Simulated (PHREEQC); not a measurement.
PHREEQC input (ion-association model, phreeqc.dat):

```
SOLUTION 1
  temp 65
  units mmol/kgw
  pH 7 charge
  Si 37
  F 250
  S(-2) 0.51
  N(-3) 28
END
```

Output:

```
Initial solution 1.

-----------------------------Solution composition------------------------------

	Elements           Molality       Moles

	F                 2.500e-01   2.500e-01
	N(-3)             2.800e-02   2.800e-02
	S(-2)             5.100e-04   5.100e-04
	Si                3.700e-02   3.700e-02

----------------------------Description of solution----------------------------

                                       pH  =   1.432      Charge balance
                                       pe  =   4.000
    Specific Conductance (µS/cm,  65°C)  = 30283
                        Density (g/cm³)  =   0.98433
                               Volume (L)  =   1.02243
                        Activity of water  =   0.998
                 Ionic strength (mol/kgw)  =   1.102e-01
                       Mass of water (kg)  =   1.000e+00
                 Total alkalinity (eq/kg)  =  -2.220e-01
                       Temperature (°C)  =  65.00
                  Electrical balance (eq)  =  -2.345e-15
 Percent error, 100*(Cat-|An|)/(Cat+|An|)  =  -0.00
                               Iterations  =  13
                                  Total H  = 1.112026e+02
                                  Total O  = 5.550778e+01

----------------------------Distribution of species----------------------------

                                               Log       Log       Log    mole V
   Species          Molality    Activity  Molality  Activity     Gamma  cm³/mol

   H+              4.561e-02   3.694e-02    -1.341    -1.432    -0.092      0.00
   OH-             4.597e-12   3.394e-12   -11.338   -11.469    -0.132     -3.55
   H2O             5.551e+01   9.976e-01     1.744    -0.001     0.000     18.37
F             2.500e-01
   SiF6-2          3.661e-02   1.238e-02    -1.436    -1.907    -0.471     44.38
   HF              2.991e-02   3.067e-02    -1.524    -1.513     0.011     13.65
   F-              3.463e-04   2.556e-04    -3.461    -3.592    -0.132     -1.56
   HF2-            4.535e-05   3.446e-05    -4.343    -4.463    -0.119     22.97
H(0)          1.326e-14
   H2              6.631e-15   6.801e-15   -14.178   -14.167     0.011     28.58
N(-3)         2.800e-02
   NH4+            2.800e-02   2.013e-02    -1.553    -1.696    -0.143     18.48
   NH3             3.607e-09   3.700e-09    -8.443    -8.432     0.011     24.73
O(0)          0.000e+00
   O2              0.000e+00   0.000e+00   -52.676   -52.665     0.011     32.59
S(-2)         5.100e-04
   H2S             5.100e-04   5.231e-04    -3.292    -3.281     0.011     37.26
   HS-             4.872e-09   3.597e-09    -8.312    -8.444    -0.132     21.45
   S-2             3.893e-19   1.317e-19   -18.410   -18.881    -0.471     (0)
Si            3.700e-02
   SiF6-2          3.661e-02   1.238e-02    -1.436    -1.907    -0.471     44.38
   H4SiO4          3.904e-04   4.004e-04    -3.408    -3.397     0.011     49.88
   H3SiO4-         6.370e-12   4.757e-12   -11.196   -11.323    -0.127     28.25
   H2SiO4-2        1.966e-22   6.854e-23   -21.706   -22.164    -0.458     (0)

------------------------------Saturation indices-------------------------------

  Phase               SI** log IAP   log K(338 K,   1 atm)

  Chalcedony       -0.25     -3.40   -3.14  SiO2
  H2(g)           -11.03    -14.17   -3.14  H2
  H2O(g)           -0.61     -0.00    0.61  H2O
  H2S(g)           -1.94     -9.88   -7.93  H2S
  NH3(g)           -9.51     -8.43    1.08  NH3
  O2(g)           -49.59    -52.67   -3.08  O2
  Quartz            0.07     -3.40   -3.46  SiO2
  SiO2(a)          -0.97     -3.40   -2.42  SiO2
  Sulfur            3.53      7.58    4.06  S

**For a gas, SI = log10(fugacity). Fugacity = pressure * phi / 1 atm.
  For ideal gases, phi = 1.
```

Precipitation was switched off in this run. Examples of supersaturated solids here: Quartz (slow to form). Others may be too. Complexes and solids missing from the database can't appear. Away from 25 °C the constants follow the database's enthalpies or fits; those with neither stay at their 25 °C values. SiF6-2 is the database's only silicon fluoride. Rows of some solids may be left out of the saturation table. The pe isn't typed and stays at its default of 4, so the indices of metals, sulfur and redox gases mean little. The printed conductance leaves out ions that have no diffusion coefficient in the database. Solids whose constants lack an enthalpy keep their 25 °C log K in the table.
